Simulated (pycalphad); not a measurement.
Effect of Zr content in Si-Zr

Source of the numbers: pycalphad with the COST 507 light-alloy database (1999); pressure 1 atm. The database dates from 1999; later assessments differ in places, in temperatures and in the compounds included. Phase fractions are per mole of atoms.

```tsv
alloy	liquidus (K)	first solid	solidus (K)	phases at 900 K
Si-16.5Zr (at.%)	___	___	___	___
Si-49.5Zr (at.%)	2506	SI4ZR5	1900	SIZR 0.97, SI2ZR 0.03
Si-66Zr (at.%)	2472	SI2ZR3	2200	SIZR2 0.90, SI2ZR3 0.10
```

Q: Some entries are withheld; supply them.

A: 
- Si-16.5Zr (at.%), liquidus (K): 1891
- Si-16.5Zr (at.%), first solid: SI2ZR
- Si-16.5Zr (at.%), solidus (K): 1635
- Si-16.5Zr (at.%), phases at 900 K: diamond (Si) 0.50, SI2ZR 0.49

Database names, with the compositions (at.%) that they take in these runs: SI2ZR: Si 67 Zr 33; SI4ZR5: Zr 56 Si 44; SIZR: Si 50 Zr 50; SIZR2: Zr 67 Si 33; SI2ZR3: Zr 60 Si 40.
